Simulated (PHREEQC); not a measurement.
PHREEQC input (ion-association model, wateq4f.dat):

```
SOLUTION 1
  temp 25
  units mol/kgw
  pH 7 charge
  N(5) 0.022
  Cu(2) 0.011
  Cl 0.93
  Fe(3) 0.31
END
```

Output (species under 1e-10 mol/kgw left out):

```
Initial solution 1.

-----------------------------Solution composition------------------------------

	Elements           Molality       Moles

	Cl                9.300e-01   9.300e-01
	Cu(2)             1.100e-02   1.100e-02
	Fe(3)             3.100e-01   3.100e-01
	N(5)              2.200e-02   2.200e-02

----------------------------Description of solution----------------------------

                                       pH  =   1.924      Charge balance
                                       pe  =   4.000
                        Activity of water  =   0.984
                 Ionic strength (mol/kgw)  =   9.746e-01
                       Mass of water (kg)  =   1.000e+00
                 Total alkalinity (eq/kg)  =  -6.200e-01
                       Temperature (°C)  =  25.00
                  Electrical balance (eq)  =  -2.857e-12
 Percent error, 100*(Cat-|An|)/(Cat+|An|)  =  -0.00
                               Iterations  =  12
                                  Total H  = 1.110444e+02
                                  Total O  = 5.558822e+01

----------------------------Distribution of species----------------------------

                                               Log       Log       Log    mole V
   Species          Molality    Activity  Molality  Activity     Gamma  cm³/mol

   H+              1.600e-02   1.191e-02    -1.796    -1.924    -0.128      0.00
   H2O             5.551e+01   9.837e-01     1.744    -0.007     0.000     18.07
Cl            9.300e-01
   Cl-             6.054e-01   3.638e-01    -0.218    -0.439    -0.221     (0)
   FeCl+2          1.859e-01   3.170e-02    -0.731    -1.499    -0.768     (0)
   FeCl2+          6.549e-02   5.151e-02    -1.184    -1.288    -0.104     (0)
   CuCl+           2.702e-03   1.631e-03    -2.568    -2.787    -0.219     (0)
   FeCl3           1.497e-03   1.874e-03    -2.825    -2.727     0.097     (0)
   CuCl2           2.546e-04   3.187e-04    -3.594    -3.497     0.097     (0)
   CuCl3-          6.813e-07   4.113e-07    -6.167    -6.386    -0.219     (0)
   CuCl4-2         4.398e-09   7.499e-10    -8.357    -9.125    -0.768     (0)
Cu(2)         1.100e-02
   Cu+2            8.043e-03   1.666e-03    -2.095    -2.778    -0.684     (0)
   CuCl+           2.702e-03   1.631e-03    -2.568    -2.787    -0.219     (0)
   CuCl2           2.546e-04   3.187e-04    -3.594    -3.497     0.097     (0)
   CuCl3-          6.813e-07   4.113e-07    -6.167    -6.386    -0.219     (0)
   CuCl4-2         4.398e-09   7.499e-10    -8.357    -9.125    -0.768     (0)
   CuOH+           2.280e-09   1.377e-09    -8.642    -8.861    -0.219     (0)
Fe(3)         3.100e-01
   FeCl+2          1.859e-01   3.170e-02    -0.731    -1.499    -0.768     (0)
   FeCl2+          6.549e-02   5.151e-02    -1.184    -1.288    -0.104     (0)
   Fe+3            4.137e-02   2.886e-03    -1.383    -2.540    -1.156     (0)
   FeOH+2          9.029e-03   1.539e-03    -2.044    -2.813    -0.768     (0)
   Fe2(OH)2+4      2.970e-03   6.378e-05    -2.527    -4.195    -1.668     (0)
   FeCl3           1.497e-03   1.874e-03    -2.825    -2.727     0.097     (0)
   Fe3(OH)4+5      2.267e-04   5.613e-07    -3.645    -6.251    -2.606     (0)
   Fe(OH)2+        6.419e-05   4.212e-05    -4.193    -4.376    -0.183     (0)
   Fe(OH)3         3.582e-10   4.483e-10    -9.446    -9.348     0.097     (0)
N(5)          2.200e-02
   NO3-            2.200e-02   1.222e-02    -1.658    -1.913    -0.255     (0)

------------------------------Saturation indices-------------------------------

  Phase               SI** log IAP   log K(298 K,   1 atm)

  Atacamite        -7.58     -0.24    7.34  Cu2(OH)3Cl
  Cu(OH)2          -7.58      1.06    8.64  Cu(OH)2
  Cu2(OH)3NO3     -10.96     -1.72    9.24  Cu2(OH)3NO3
  Fe(OH)2.7Cl.3     5.54      2.50   -3.04  Fe(OH)2.7Cl0.3
  Fe(OH)3(a)       -1.68      3.21    4.89  Fe(OH)3
  Goethite          4.22      3.22   -1.00  FeOOH
  H2(g)           -11.85    -15.00   -3.15  H2
  H2O(g)           -1.52     -0.01    1.51  H2O
  Hematite         10.45      6.44   -4.01  Fe2O3
  Maghemite         0.06      6.44    6.39  Fe2O3
  Melanothallite   -7.39     -3.66    3.73  CuCl2
  O2(g)           -59.50    -62.40   -2.89  O2
  Tenorite         -6.56      1.06    7.62  CuO

**For a gas, SI = log10(fugacity). Fugacity = pressure * phi / 1 atm.
  For ideal gases, phi = 1.
```

This is a speciation only: nothing precipitates in the calculation. Saturation is exceeded, for instance for Hematite (slow to form), Goethite (slow to form); the values hold only as long as no solid forms. The ionic strength is past about 0.7 mol/kgw, beyond the range of this activity model, so the values are rough. Complexes and solids missing from the database can't appear. Rows of some solids may be left out of the saturation table. The pe isn't typed and stays at its default of 4, so the indices of metals, sulfur and redox gases mean little.
